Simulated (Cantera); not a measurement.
**Reactions in the system B-Cl-H-N**

Standard-state values (1 bar) from the NASA 1993 polynomials, evaluated with Cantera. Values are per mole of reaction as written; species without (g) are pure solids or liquids, kept so even where they would boil at 1 bar.

3 NH₄Cl + 4 B = BCl₃(g) + 12 H(g) + 3 BN

```tsv
T (K)	ΔH° (kJ)	ΔS° (J/K)	ΔG° (kJ)	log10 K
300	2404.1	1403.3	1983.1	-345.28
450	2409.3	1418.3	1771.1	-205.58
475	2398.8	1395.4	1736.0	-190.90
500	2400.7	1399.1	1701.1	-177.71
525	2402.3	1402.3	1666.1	-165.76
550	2403.8	1405.1	1631.0	-154.90
575	2405.1	1407.4	1595.8	-144.97
600	2406.2	1409.4	1560.6	-135.86
625	2407.2	1410.9	1525.4	-127.48
650	2408.0	1412.2	1490.1	-119.74
```
